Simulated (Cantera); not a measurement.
A closed system holds: 1 mol Ti(NMe₂)₄, 0.076 mol O₂, held at 1898 K and 10.0 mbar.

These are equilibrium values from Cantera (NASA tables, ideal gas, pure condensed phases), not measurements of a reactor. The feed counts by its element totals alone. TiC: taken at fixed stoichiometry. Kinetics and transport are ignored.

```tsv
species	before	after
H₂O	1.62e-8	0.511
CO₂	<1e-9	0.337
N₂	0.139	0.0858
H₂	0.839	0.00303
O₂	<1e-9	0.0467
CO	0.0107	0.00839
OH	<1e-9	0.00594
HCN	0.00330	<1e-9
NO	<1e-9	0.000887
O	<1e-9	0.000634
C₂H₂ (acetylene)	0.000316	<1e-9
HNC	0.000154	<1e-9
C(graphite), mol	6.79	0
TiC(s), mol	1.00	0
TiO₂(rutile), mol	0	1.000
```
Gas species are given as mole fractions.

Problem. What was changed between the two runs?
A. O₂ from 0.076 to 16 mol
B. temperature from 1898 K to 1175 K
C. O₂ from 0.076 to 14 mol
D. temperature from 1898 K to 2023 K

Solution. A, O₂ from 0.076 to 16 mol
